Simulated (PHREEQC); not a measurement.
**Acid rinse or clean: an equilibrium model**

Consider water at 87 °C with 1 mmol/kgw HCl and 4.1 mmol/kgw CuSO4. Closed to the air; pH follows from the charge balance.

Equilibrium calculation in PHREEQC: ion-association model, phreeqc.dat.

Each row changes one thing in this solution. This is a speciation only: nothing precipitates in the calculation.

| case | pH | ionic strength (mol/kgw) | Cu+2 (mol/kgw) | SO4-2 (mol/kgw) | Cl- (mol/kgw) | CuSO4 (mol/kgw) |
|---|---|---|---|---|---|---|
| as made | 3.31 | 0.0127 | 0.00313 | 0.00274 | 0.000940 | 0.000914 |
| HCl replaced by MgCl2 at the same molality | 4.46 | 0.0138 | 0.00305 | 0.00274 | 0.00188 | 0.000865 |
| 0.0081 mol/kgw Sr(NO3)2 added | 3.25 | 0.0343 | 0.00355 | 0.00211 | 0.000946 | 0.000494 |
| CuSO4 from 0.0041 to 0.00615 mol/kgw | 3.38 | 0.0179 | 0.00444 | 0.00399 | 0.000922 | 0.00163 |
| diluted 10-fold with water | 4.08 | 0.00160 | 0.000381 | 0.000370 | 9.90e-5 | 2.75e-5 |
| HCl replaced by FeCl2 at the same molality | 4.47 | 0.0143 | 0.00303 | 0.00287 | 0.00188 | 0.000886 |
| 0.004 mol/kgw LiCl added | 3.31 | 0.0167 | 0.00302 | 0.00282 | 0.00473 | 0.000809 |
| HCl replaced by KCl at the same molality | 4.47 | 0.0132 | 0.00300 | 0.00307 | 0.000943 | 0.000968 |

Species that the database lacks are ignored. Some of these states are supersaturated (in Celestite, for instance). Away from 25 °C the constants follow the database's enthalpies or fits; those with neither stay at their 25 °C values.
